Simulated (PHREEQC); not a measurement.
Dissolve 0.09 mol/kgw H2SO4, 0.0132 mol/kgw FeSO4 and 0.0088 mol/kgw MgSO4 at 87 °C. Closed to the air; pH follows from the charge balance.

The numbers come from PHREEQC with the Pitzer model, pitzer.dat.

Question: Give the saturation index SI = log(IAP/K) of Epsomite (MgSO4:7H2O), Hexahydrite (MgSO4:6H2O), Kieserite (MgSO4:H2O), before anything precipitates. Which could form?

Answer: Epsomite -3.81; Hexahydrite -3.62; Kieserite -3.66. All of them are undersaturated. (pH 1.22.)

Away from 25 °C the constants follow the database's enthalpies or fits; those with neither stay at their 25 °C values.
